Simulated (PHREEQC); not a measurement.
Part of a PHREEQC output (ion-association model, phreeqc.dat) (species under 1e-09 mol/kgw left out):

```
Initial solution 1.

-----------------------------Solution composition------------------------------

	Elements           Molality       Moles

	Cu(2)             1.500e-03   1.500e-03
	N(5)              9.500e-04   9.500e-04
	Na                8.400e-04   8.400e-04
	S(6)              1.920e-03   1.920e-03

----------------------------Description of solution----------------------------

                                       pH  =   3.103      Charge balance
                                       pe  =   4.000
    Specific Conductance (µS/cm,  25°C)  = 743
                        Density (g/cm³)  =   0.99738
                               Volume (L)  =   1.00299
                        Activity of water  =   1.000
                 Ionic strength (mol/kgw)  =   7.163e-03
                       Mass of water (kg)  =   1.000e+00
                 Total alkalinity (eq/kg)  =  -9.500e-04
                       Temperature (°C)  =  25.00
                  Electrical balance (eq)  =   6.939e-18
 Percent error, 100*(Cat-|An|)/(Cat+|An|)  =   0.00
                               Iterations  =   8
                                  Total H  = 1.110134e+02
                                  Total O  = 5.551675e+01

----------------------------Distribution of species----------------------------

                                               Log       Log       Log    mole V
   Species          Molality    Activity  Molality  Activity     Gamma  cm³/mol

   H+              8.549e-04   7.895e-04    -3.068    -3.103    -0.035      0.00
   H2O             5.551e+01   9.999e-01     1.744    -0.000     0.000     18.07
Cu(2)         1.500e-03
   Cu+2            1.288e-03   9.163e-04    -2.890    -3.038    -0.148    -26.45
   CuSO4           2.117e-04   2.121e-04    -3.674    -3.673     0.001     13.09
   CuOH+           1.269e-08   1.160e-08    -7.897    -7.935    -0.039     (0)
N(5)          9.500e-04
   NO3-            9.500e-04   8.667e-04    -3.022    -3.062    -0.040     29.54
Na            8.400e-04
   Na+             8.353e-04   7.650e-04    -3.078    -3.116    -0.038     -1.40
   NaSO4-          4.739e-06   4.347e-06    -5.324    -5.362    -0.038     14.19
S(6)          1.920e-03
   SO4-2           1.608e-03   1.134e-03    -2.794    -2.945    -0.152     14.71
   CuSO4           2.117e-04   2.121e-04    -3.674    -3.673     0.001     13.09
   HSO4-           9.514e-05   8.703e-05    -4.022    -4.060    -0.039     40.33
   NaSO4-          4.739e-06   4.347e-06    -5.324    -5.362    -0.038     14.19

------------------------------Saturation indices-------------------------------

  Phase               SI** log IAP   log K(298 K,   1 atm)

  H2(g)           -14.25    -17.36   -3.10  H2
  H2O(g)           -1.50     -0.00    1.50  H2O
  O2(g)           -54.78    -57.67   -2.89  O2

**For a gas, SI = log10(fugacity). Fugacity = pressure * phi / 1 atm.
  For ideal gases, phi = 1.
```

What share of the Cu does its main species hold, and what mean charge does dissolved Cu carry?

Cu+2 holds 86 % of the Cu; over all its species the charge per Cu is 1.72.

No solid was allowed to form. Rows of some solids may be left out of the saturation table. The pe isn't typed and stays at its default of 4, so the indices of metals, sulfur and redox gases mean little.
